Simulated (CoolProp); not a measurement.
R1234ze(E) at 298.15 K and 6.76 MPa flows at 0.44 m/s in a round tube of 6 mm bore and 15 µm roughness, fully developed (64/Re and Nu = 3.66 if laminar; Colebrook and Gnielinski if turbulent). Each further row changes one setting.

The numbers come from the reference Helmholtz-energy equation of state, Thol 2016 in CoolProp.

```csv
case,Reynolds number,Darcy friction factor,pressure drop (Pa/m),heat-transfer coefficient (W/(m² K)),mass flow (kg/h)
as stated,14800,[?],617,[?],53.4
velocity 0.88 m/s,29700,0.0291,2240,2420,107
diameter 12 mm,29700,0.0266,256,1130,[?]
```

Question: Complete the blanks.

Answer: 
- as stated, Darcy friction factor: 0.0321
- as stated, heat-transfer coefficient (W/(m² K)): 1260
- diameter 12 mm, mass flow (kg/h): 214

Viscosity comes from a separate model (Bell 2016), an estimate that may be off by 10 % or more. Thermal conductivity comes from a separate model (Perkins 2011).
